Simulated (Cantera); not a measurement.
# Stirred combustor or abatement burner

A perfectly stirred reactor is fed with CH₄ : O₂ : N₂ = 1 : 1.18 : 7.18 (molar parts), at 3750 Torr; it is adiabatic with a 550 K inlet, and is followed from long to short residence time, starting on the burning branch (τ in s: 0.32, 0.1, 0.032, 0.01, 0.0032, 0.001, 0.00032, 0.0001, 3.2e-05).

Model: GRI-Mech 3.0 (53 species, 325 reactions), integrated in Cantera.

```
τ (s)    T (K)    x CH₄      x O₂    x C₂H₄    x HCO   x H₂O₂   x CH₂O
-------  -----  -------  --------  --------  -------  -------  -------
0.32      1675  0.00973  0.000461  0.000145  4.85e-9  4.92e-9  3.23e-6
0.10      1680   0.0120   0.00117  0.000230  8.49e-9  1.37e-8  8.04e-6
0.032     1671   0.0141   0.00279  0.000425  2.00e-8  3.75e-8  1.99e-5
0.010     1632   0.0168   0.00698  0.000938  6.31e-8  1.16e-7  5.68e-5
0.0032     550    0.107     0.126    <1e-12   <1e-12   <1e-12   <1e-12
0.0010     550    0.107     0.126    <1e-12   <1e-12   <1e-12   <1e-12
0.00032    550    0.107     0.126    <1e-12   <1e-12   <1e-12   <1e-12
0.00010    550    0.107     0.126    <1e-12   <1e-12   <1e-12   <1e-12
3.2e-5     550    0.107     0.126    <1e-12   <1e-12   <1e-12   <1e-12
```
x: mole fraction; the columns are a selection and need not sum to one.
